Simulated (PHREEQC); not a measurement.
A solution holds 0.1 mol/kgw BaCl2, 0.0051 mol/kgw CO2 and 3.4e-05 mol/kgw MgSO4, at 50 °C. Closed to the air; pH follows from the charge balance.

All values are PHREEQC results (ion-association model, wateq4f.dat), not measurements.

Each row changes one thing in this solution. No solid was allowed to form.

```
case                                           pH  HCO3- (mol/kgw)  SO4-2 (mol/kgw)  HSO4- (mol/kgw)  MgSO4 (mol/kgw)  MgHCO3+ (mol/kgw)  SI of Magnesite (MgCO3)  SI of Epsomite (MgSO4:7H2O)
-------------------------------------------  ----  ---------------  ---------------  ---------------  ---------------  -----------------  -----------------------  ---------------------------
as made                                      4.17          5.77e-5          9.17e-6          3.74e-8          8.74e-9            8.53e-9                    -7.00                        -8.69
MgSO4 from 3.4e-05 to 0.00017 mol/kgw        4.17          5.78e-5          4.58e-5          1.87e-7          2.18e-7                [?]                    -6.30                        -7.29
BaCl2 replaced by LiCl at the same molality  4.28              [?]          2.92e-5          1.26e-7          5.73e-8            1.22e-8                    -6.69                        -7.89
0.0016 mol/kgw NH3 added                     5.59              [?]          9.21e-6          1.42e-9          8.73e-9            1.57e-7                    -4.32                        -8.69
0.068 mol/kgw HBr added                       [?]          7.82e-8          5.44e-6              [?]          4.54e-9           1.12e-11                   -12.78                        -8.98
```

Problem. Complete the blanks.

Solution. 
- MgSO4 from 3.4e-05 to 0.00017 mol/kgw, MgHCO3+ (mol/kgw): 4.27e-8
- BaCl2 replaced by LiCl at the same molality, HCO3- (mol/kgw): 6.46e-5
- 0.0016 mol/kgw NH3 added, HCO3- (mol/kgw): 0.00106
- 0.068 mol/kgw HBr added, pH: 1.28
- 0.068 mol/kgw HBr added, HSO4- (mol/kgw): 1.62e-5

Some of these states are supersaturated (in Barite, for instance). Away from 25 °C the constants follow the database's enthalpies or fits; those with neither stay at their 25 °C values.
